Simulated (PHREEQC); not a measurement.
Part of a PHREEQC output (ion-association model, phreeqc.dat) (species under 1e-09 mol/kgw left out):

```
Initial solution 1.

-----------------------------Solution composition------------------------------

	Elements           Molality       Moles

	C(4)              7.900e-03   7.900e-03
	N(-3)             6.500e-02   6.500e-02
	Na                1.644e-02   1.644e-02
	Si                3.200e-04   3.200e-04

----------------------------Description of solution----------------------------

                                       pH  =  11.330      Charge balance
                                       pe  =   4.000
    Specific Conductance (µS/cm,  20°C)  = 1665
                        Density (g/cm³)  =   0.99870
                               Volume (L)  =   1.00332
                        Activity of water  =   0.998
                 Ionic strength (mol/kgw)  =   2.305e-02
                       Mass of water (kg)  =   1.000e+00
                 Total alkalinity (eq/kg)  =   8.144e-02
                       Total CO2 (mol/kg)  =   7.900e-03
                       Temperature (°C)  =  20.00
                  Electrical balance (eq)  =  -3.012e-11
 Percent error, 100*(Cat-|An|)/(Cat+|An|)  =  -0.00
                               Iterations  =   9
                                  Total H  = 1.112115e+02
                                  Total O  = 5.553289e+01

----------------------------Distribution of species----------------------------

                                               Log       Log       Log    mole V
   Species          Molality    Activity  Molality  Activity     Gamma  cm³/mol

   OH-             1.697e-03   1.460e-03    -2.770    -2.836    -0.065     -4.20
   H2O             5.551e+01   9.985e-01     1.744    -0.001     0.000     18.05
C(4)          7.900e-03
   CO3-2           6.569e-03   3.762e-03    -2.183    -2.425    -0.242     -5.29
   NaCO3-          8.473e-04   7.326e-04    -3.072    -3.135    -0.063     -1.33
   HCO3-           4.808e-04   4.182e-04    -3.318    -3.379    -0.061     24.44
   NaHCO3          3.255e-06   3.272e-06    -5.488    -5.485     0.002      1.80
   CO2             4.700e-09   4.725e-09    -8.328    -8.326     0.002     34.19
N(-3)         6.500e-02
   NH3             6.411e-02   6.445e-02    -1.193    -1.191     0.002     24.19
   NH4+            8.878e-04   7.586e-04    -3.052    -3.120    -0.068     17.89
Na            1.644e-02
   Na+             1.559e-02   1.352e-02    -1.807    -1.869    -0.062     -1.59
   NaCO3-          8.473e-04   7.326e-04    -3.072    -3.135    -0.063     -1.33
   NaHCO3          3.255e-06   3.272e-06    -5.488    -5.485     0.002      1.80
Si            3.200e-04
   H3SiO4-         3.053e-04   2.634e-04    -3.515    -3.579    -0.064     27.94
   H4SiO4          9.958e-06   1.001e-05    -5.002    -5.000     0.002     52.53
   H2SiO4-2        4.778e-06   2.736e-06    -5.321    -5.563    -0.242     (0)

------------------------------Saturation indices-------------------------------

  Phase               SI** log IAP   log K(293 K,   1 atm)

  Chalcedony       -1.39     -5.00   -3.61  SiO2
  CO2(g)           -6.92     -8.33   -1.41  CO2
  H2(g)           -30.70    -33.79   -3.09  H2
  H2O(g)           -1.63     -0.00    1.63  H2O
  NH3(g)           -3.09     -1.19    1.90  NH3
  O2(g)           -23.59    -26.45   -2.85  O2
  Quartz           -0.94     -5.00   -4.06  SiO2
  SiO2(a)          -2.24     -5.00   -2.75  SiO2

**For a gas, SI = log10(fugacity). Fugacity = pressure * phi / 1 atm.
  For ideal gases, phi = 1.
```

Task: What share of the Si does its main species hold, and what mean charge does dissolved Si carry?

Result: H3SiO4- holds 95 % of the Si; over all its species the charge per Si is -0.98.

No solid was allowed to form. Rows of some solids may be left out of the saturation table. The pe isn't typed and stays at its default of 4, so the indices of metals, sulfur and redox gases mean little.
